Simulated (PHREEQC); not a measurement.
Make-up at 25 °C: 0.02 mol/kgw H3AsO3, 0.089 mol/kgw H3PO4 and 0.00015 mol/kgw CaCl2. Closed to the air; pH follows from the charge balance.

Equilibrium calculation in PHREEQC: ion-association model, wateq4f.dat.

Each row changes one thing in this solution. No solid was allowed to form.

```
case                                      pH  ionic strength (mol/kgw)  H4AsO3+ (mol/kgw)  Ca+2 (mol/kgw)  H2AsO3- (mol/kgw)  SI of Arsenolite (As2O3)  SI of Portlandite (Ca(OH)2)
--------------------------------------  ----  ------------------------  -----------------  --------------  -----------------  ------------------------  ---------------------------
as made                                 1.68                    0.0246           0.000242        0.000111           7.73e-10                     -2.02                       -23.66
0.03 mol/kgw CO2 added                  1.68                    0.0246           0.000242        0.000111           7.73e-10                     -2.02                       -23.66
CaCl2 from 0.00015 to 0.0003 mol/kgw    1.68                    0.0250           0.000242        0.000223           7.74e-10                     -2.02                       -23.36
H3PO4 left out                          5.43                  0.000454            3.80e-8        0.000150            3.87e-6                     -2.02                       -15.81
CaCl2 from 0.00015 to 0.000165 mol/kgw  1.68                    0.0246           0.000242        0.000122           7.74e-10                     -2.02                       -23.61
diluted 100-fold with water             3.11                  0.000806            7.95e-8         1.47e-6           1.88e-10                     -6.02                       -22.47
H3AsO3 from 0.02 to 0.03 mol/kgw        1.68                    0.0246           0.000362        0.000111            1.16e-9                     -1.67                       -23.65
diluted 5-fold with water               2.10                   0.00873            1.73e-5         2.60e-5           3.93e-10                     -3.42                       -23.35
temperature from 25 to 45 °C            1.72                    0.0224           0.000220        0.000103            1.71e-9                     -2.35                       -22.18
```

H3PO4, which wateq4f.dat lacks, is added to it with the constant of phreeqc.dat. Constants without temperature data keep their 25 °C values here.
